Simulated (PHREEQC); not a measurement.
Part of a PHREEQC output (ion-association model, wateq4f.dat) (species under 1e-09 mol/kgw left out):

```
Initial solution 1.

-----------------------------Solution composition------------------------------

	Elements           Molality       Moles

	K                 2.400e-01   2.400e-01
	N(5)              7.000e-02   7.000e-02
	P                 2.400e-01   2.400e-01

----------------------------Description of solution----------------------------

                                       pH  =   2.614      Charge balance
                                       pe  =   4.000
                        Activity of water  =   0.991
                 Ionic strength (mol/kgw)  =   2.432e-01
                       Mass of water (kg)  =   1.000e+00
                 Total alkalinity (eq/kg)  =  -7.000e-02
                       Temperature (°C)  =  70.00
                  Electrical balance (eq)  =   1.698e-11
 Percent error, 100*(Cat-|An|)/(Cat+|An|)  =   0.00
                               Iterations  =   9
                                  Total H  = 1.115624e+02
                                  Total O  = 5.667622e+01

----------------------------Distribution of species----------------------------

                                               Log       Log       Log    mole V
   Species          Molality    Activity  Molality  Activity     Gamma  cm³/mol

   H+              3.137e-03   2.433e-03    -2.504    -2.614    -0.110      0.00
   H2O             5.551e+01   9.906e-01     1.744    -0.004     0.000     18.43
K             2.400e-01
   K+              2.400e-01   1.621e-01    -0.620    -0.790    -0.170     (0)
   KHPO4-          1.738e-06   1.244e-06    -5.760    -5.905    -0.145     (0)
N(5)          7.000e-02
   NO3-            7.000e-02   4.585e-02    -1.155    -1.339    -0.184     (0)
P             2.400e-01
   H2PO4-          1.731e-01   1.239e-01    -0.762    -0.907    -0.145     (0)
   H3PO4           6.688e-02   7.073e-02    -1.175    -1.150     0.024     (0)
   HPO4-2          1.574e-05   3.937e-06    -4.803    -5.405    -0.602     (0)
   KHPO4-          1.738e-06   1.244e-06    -5.760    -5.905    -0.145     (0)

------------------------------Saturation indices-------------------------------

  Phase               SI** log IAP   log K(343 K,   1 atm)

  H2(g)           -13.23    -16.55   -3.32  H2
  H2O(g)           -0.50     -0.00    0.50  H2O
  O2(g)           -43.59    -46.68   -3.09  O2

**For a gas, SI = log10(fugacity). Fugacity = pressure * phi / 1 atm.
  For ideal gases, phi = 1.
```

What share of the P does its main species hold, and what mean charge does dissolved P carry?

H2PO4- holds 72 % of the P; over all its species the charge per P is -0.72.

Precipitation was switched off in this run. H3PO4, which wateq4f.dat lacks, is added to it with the constant of phreeqc.dat. Constants without temperature data keep their 25 °C values here. Rows of some solids may be left out of the saturation table. The pe isn't typed and stays at its default of 4, so the indices of metals, sulfur and redox gases mean little. Solids whose constants lack an enthalpy keep their 25 °C log K in the table.
